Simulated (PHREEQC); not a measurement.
Part of a PHREEQC output (Pitzer model, pitzer.dat) (species under 1e-09 mol/kgw left out):

```
Initial solution 1.

-----------------------------Solution composition------------------------------

	Elements           Molality       Moles

	C(4)              2.400e+00   2.400e+00
	K                 2.600e-01   2.600e-01
	Na                4.800e+00   4.800e+00
	S(6)              1.300e-01   1.300e-01
	Si                6.700e-05   6.700e-05

----------------------------Description of solution----------------------------

                                       pH  =  11.432      Charge balance
                                       pe  =   4.000
    Specific Conductance (µS/cm,  65°C)  = 189162
                        Density (g/cm³)  =   1.21122
                               Volume (L)  =   1.05478
                        Activity of water  =   0.883
                 Ionic strength (mol/kgw)  =   7.560e+00
                       Mass of water (kg)  =   1.000e+00
                 Total alkalinity (eq/kg)  =   4.800e+00
                       Total CO2 (mol/kg)  =   2.400e+00
                       Temperature (°C)  =  65.00
                  Electrical balance (eq)  =  -1.176e-12
 Percent error, 100*(Cat-|An|)/(Cat+|An|)  =  -0.00
                               Iterations  =  26
                         Gamma iterations  =   6
                      Osmotic coefficient  =   0.90637
                         Density of water  =   0.98054
                                  Total H  = 1.110717e+02
                                  Total O  = 6.325598e+01

----------------------------Distribution of species----------------------------

                                                    MacInnes  MacInnes
                                MacInnes       Log       Log       Log    mole V
   Species          Molality    Activity  Molality  Activity     Gamma  cm³/mol

   OH-             2.950e-02   3.003e-02    -1.530    -1.522     0.008      7.92
   H2O             5.551e+01   8.830e-01     1.744    -0.054     0.000     18.37
C(4)          2.400e+00
   CO3-2           2.370e+00   1.049e-01     0.375    -0.979    -1.354      7.49
   HCO3-           2.962e-02   5.406e-03    -1.528    -2.267    -0.739     37.55
   CO2             1.869e-08   4.385e-08    -7.728    -7.358     0.370     36.47
K             2.600e-01
   K+              2.600e-01   2.149e-01    -0.585    -0.668    -0.083     12.68
Na            4.800e+00
   Na+             4.800e+00   2.658e+00     0.681     0.425    -0.257      1.86
S(6)          1.300e-01
   SO4-2           1.300e-01   2.739e-03    -0.886    -2.562    -1.676     27.86
Si            6.700e-05
   H2SiO4-2        5.824e-05   2.782e-07    -4.235    -6.556    -2.321     (0)
   H3SiO4-         8.747e-06   1.932e-06    -5.058    -5.714    -0.656     31.60
   H4SiO4          1.102e-08   1.626e-08    -7.958    -7.789     0.169     49.88

------------------------------Saturation indices-------------------------------

  Phase               SI** log IAP   log K(338 K,   1 atm)

  Arcanite         -2.36     -3.90   -1.54  K2SO4
  Burkeite         -2.78     -3.56   -0.77  Na6CO3(SO4)2
  Chalcedony       -4.54     -7.68   -3.14  SiO2
  CO2(g)           -5.54     -7.36   -1.82  CO2
  Glaserite        -3.42     -6.70   -3.28  NaK3(SO4)2
  H2O(g)           -0.66     -0.05    0.61  H2O
  Kalicinite       -3.14    -13.08   -9.94  KHCO3
  Mirabilite       -2.23     -2.25   -0.02  Na2SO4:10H2O
  Misenite        -81.07    -91.87  -10.81  K8H6(SO4)7
  Nahcolite        -1.25    -11.99  -10.74  NaHCO3
  Natron            0.15     -0.67   -0.82  Na2CO3:10H2O
  Quartz           -4.22     -7.68   -3.46  SiO2
  SiO2(a)          -5.32     -7.68   -2.37  SiO2
  Thenardite       -1.21     -1.71   -0.50  Na2SO4
  Trona            -0.84    -12.23  -11.38  Na3H(CO3)2:2H2O

**For a gas, SI = log10(fugacity). Fugacity = pressure * phi / 1 atm.
  For ideal gases, phi = 1.
```

Question: What share of the Si does its main species hold, and what mean charge does dissolved Si carry?

Answer: H2SiO4-2 holds 87 % of the Si; over all its species the charge per Si is -1.87.

No solid was allowed to form. Complexes and solids missing from the database can't appear. In brines, pH and single-ion activities rest on the MacInnes convention. Constants without temperature data keep their 25 °C values here. Rows of some solids may be left out of the saturation table. The pe isn't typed and stays at its default of 4, so the indices of metals, sulfur and redox gases mean little. Solids whose constants lack an enthalpy keep their 25 °C log K in the table.
